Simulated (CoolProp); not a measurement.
The fluid at 345.45 K and 14.2 MPa (liquid) is heated at constant pressure to 393.9 K. The same conditions are run with several fluids, on thermodynamics alone (safety and materials aside).

The numbers come from the reference Helmholtz-energy equation of state of each fluid (sulfur dioxide: Gao 2016; diethyl ether: Thol 2014; R1234ze(E): Thol 2016; dodecamethylpentasiloxane (MD3M): Thol 2019; water: Wagner 2002) in CoolProp.

```tsv
fluid	heat (kJ/kg)	final phase	final density (kg/m³)
sulfur dioxide	…	liquid	…
diethyl ether	122	liquid	…
R1234ze(E)	…	supercritical	…
dodecamethylpentasiloxane (MD3M)	89.8	liquid	806
water	203	liquid	949
```

**Question.** Some entries are withheld; supply them.

**Answer.** 
- sulfur dioxide, heat (kJ/kg): 71.9
- sulfur dioxide, final density (kg/m³): 1100
- diethyl ether, final density (kg/m³): 620
- R1234ze(E), heat (kJ/kg): 70.3
- R1234ze(E), final density (kg/m³): 934
